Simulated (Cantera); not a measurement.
Premixed flame

A freely propagating, adiabatic, planar premixed flame of 8.70 % C₂H₆, 21.7 % O₂, 69.6 % N₂, equivalence ratio 1.4, unburnt at 575 K and 1.01 bar; mixture-averaged transport, grid criteria slope 0.08 and curve 0.16, no radiation.

Model: GRI-Mech 3.0 (53 species, 325 reactions), integrated in Cantera. Burning velocities carry a grid error of a few per cent, more on coarse grids.

```json
[
 {"z (mm)": "-0.878", "T (K)": "575", "u (m/s)": "1.23", "x C₂H₆": "0.0867", "x O₂": "0.217", "x H₂O₂": "8.24e-8", "x H₂": "0.00294", "x CH₄": "1.91e-6", "x CH₂": "<1e-8"},
 {"z (mm)": "-0.586", "T (K)": "578", "u (m/s)": "1.25", "x C₂H₆": "0.0862", "x O₂": "0.215", "x H₂O₂": "1.27e-6", "x H₂": "0.00843", "x CH₄": "2.52e-5", "x CH₂": "<1e-8"},
 {"z (mm)": "-0.439", "T (K)": "589", "u (m/s)": "1.28", "x C₂H₆": "0.0855", "x O₂": "0.213", "x H₂O₂": "5.61e-6", "x H₂": "0.0148", "x CH₄": "0.000104", "x CH₂": "<1e-8"},
 {"z (mm)": "-0.293", "T (K)": "662", "u (m/s)": "1.46", "x C₂H₆": "0.0822", "x O₂": "0.204", "x H₂O₂": "3.28e-5", "x H₂": "0.0270", "x CH₄": "0.000616", "x CH₂": "<1e-8"},
 {"z (mm)": "-0.146", "T (K)": "1108", "u (m/s)": "2.55", "x C₂H₆": "0.0554", "x O₂": "0.155", "x H₂O₂": "9.65e-5", "x H₂": "0.0467", "x CH₄": "0.00387", "x CH₂": "3.04e-7"},
 {"z (mm)": "-0.0732", "T (K)": "1535", "u (m/s)": "3.66", "x C₂H₆": "0.0217", "x O₂": "0.104", "x H₂O₂": "3.18e-5", "x H₂": "0.0567", "x CH₄": "0.00660", "x CH₂": "1.67e-5"},
 {"z (mm)": "0", "T (K)": "1916", "u (m/s)": "4.70", "x C₂H₆": "0.00148", "x O₂": "0.0521", "x H₂O₂": "2.80e-6", "x H₂": "0.0605", "x CH₄": "0.00471", "x CH₂": "0.000139"},
 {"z (mm)": "0.0732", "T (K)": "2120", "u (m/s)": "5.24", "x C₂H₆": "1.15e-5", "x O₂": "0.0210", "x H₂O₂": "5.12e-7", "x H₂": "0.0577", "x CH₄": "0.00119", "x CH₂": "0.000129"},
 {"z (mm)": "0.146", "T (K)": "2193", "u (m/s)": "5.42", "x C₂H₆": "8.37e-8", "x O₂": "0.00829", "x H₂O₂": "1.39e-7", "x H₂": "0.0552", "x CH₄": "0.000202", "x CH₂": "4.27e-5"},
 {"z (mm)": "0.293", "T (K)": "2228", "u (m/s)": "5.48", "x C₂H₆": "<1e-8", "x O₂": "0.00209", "x H₂O₂": "6.65e-8", "x H₂": "0.0547", "x CH₄": "6.20e-6", "x CH₂": "2.12e-6"},
 {"z (mm)": "0.586", "T (K)": "2247", "u (m/s)": "5.51", "x C₂H₆": "<1e-8", "x O₂": "0.00104", "x H₂O₂": "5.27e-8", "x H₂": "0.0559", "x CH₄": "2.43e-8", "x CH₂": "1.01e-8"},
 {"z (mm)": "1.17", "T (K)": "2269", "u (m/s)": "5.55", "x C₂H₆": "<1e-8", "x O₂": "0.000773", "x H₂O₂": "4.33e-8", "x H₂": "0.0563", "x CH₄": "<1e-8", "x CH₂": "<1e-8"},
 {"z (mm)": "2.34", "T (K)": "2297", "u (m/s)": "5.61", "x C₂H₆": "<1e-8", "x O₂": "0.000500", "x H₂O₂": "3.21e-8", "x H₂": "0.0565", "x CH₄": "<1e-8", "x CH₂": "<1e-8"}
]
```
x: mole fraction of selected species; z is measured from the peak of heat release.

| Item | Value |
|---|---|
| laminar burning velocity | 123 cm/s |
| thermal thickness | 0.293 mm |
| peak x(H₂O₂) | 9.75e-5 |
| peak x(H₂) | 0.0606 |
| peak x(CH₄) | 0.00677 |
| peak x(CH₂) | 0.000164 |
